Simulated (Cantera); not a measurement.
**SiHCl3 + C2H4 + H2 (silicon carbide growth)**

Charge: 1 mol SiHCl3, 0.044 mol C2H4, 2.3 mol H2.

Cantera equilibrium calculation (NASA polynomials, part measured and part estimated; ideal gas, pure solids and liquids). Candidate condensed phases: C, C6H6, C7H8, C8H18, Si, SiC; 109 gas species. Mutual solubility and eutectic melting of coexisting phases are not modelled. The tables' values for SiCl3 are old estimates. The numbers say what is thermodynamically allowed, not how fast it happens.

Stable condensed phases:

```
T in K \ P in Pa
            100    320   1000   3200  10000  32000 100000
   1598       A      A      A      A      A      A      A
   1548       A      A      A      A      A      A      B
   1498       A      A      A      A      A      A      B
   1448       A      A      A      A      A      B      B
   1398       A      A      A      A      B      B      B
   1348       A      A      A      B      B      B      B
   1298       A      A      B      B      B      B      B
   1248       A      B      B      B      B      B      B
   1198       B      B      B      B      B      B      B
   1148       B      B      B      B      B      B      B
```

A: SiC; B: Si + SiC.
